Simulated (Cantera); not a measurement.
Reactions in the system C-K-O

Source: NASA polynomial tables (part measured, part estimated), evaluated in Cantera. Values are per mole of reaction as written; species without (g) are pure solids or liquids, kept so even where they would boil at 1 bar.

K₂CO₃ + CO(g) = 2 CO₂(g) + 2 K

```
T (K)  ΔH° (kJ)  ΔS° (J/K)  ΔG° (kJ)  log10 K  condensed phases
-----  --------  ---------  --------  -------  ----------------
1000      457.9      187.8     270.1   -14.11    K₂CO₃(s), K(l)
1075      453.8      183.8     256.2   -12.45    K₂CO₃(s), K(l)
1150      449.4      179.9     242.5   -11.02    K₂CO₃(s), K(l)
1225      417.0      152.3     230.4    -9.82    K₂CO₃(l), K(l)
1300      412.3      148.6     219.1    -8.80    K₂CO₃(l), K(l)
1375      407.8      145.2     208.1    -7.90    K₂CO₃(l), K(l)
```

K₂CO₃ = 2 K(g) + CO(g) + 2 O(g)

```tsv
T (K)	ΔH° (kJ)	ΔS° (J/K)	ΔG° (kJ)	log10 K	condensed phases
1000	1688.3	645.6	1042.7	-54.46	K₂CO₃(s)
1075	1682.6	640.1	994.4	-48.32	K₂CO₃(s)
1150	1676.4	634.6	946.6	-43.00	K₂CO₃(s)
1225	1642.0	605.4	900.5	-38.40	K₂CO₃(l)
1300	1635.2	599.9	855.3	-34.36	K₂CO₃(l)
1375	1628.3	594.8	810.5	-30.79	K₂CO₃(l)
```
